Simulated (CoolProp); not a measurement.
Model: reference Helmholtz-energy equation of state, Akasaka 2012, in CoolProp.

**Question.** For CF3OCH3 (HFE-143m), give the phase and the cv (kJ/(kg K)), speed of sound (m/s) at 357.4 K and 0.101 MPa; 373.3 K and 0.101 MPa; 394.5 K and 0.101 MPa.

**Answer.** 
- 357.4 K and 0.101 MPa: gas; cv 0.940, speed of sound 178
- 373.3 K and 0.101 MPa: gas; cv 0.965, speed of sound 182
- 394.5 K and 0.101 MPa: gas; cv 0.999, speed of sound 187
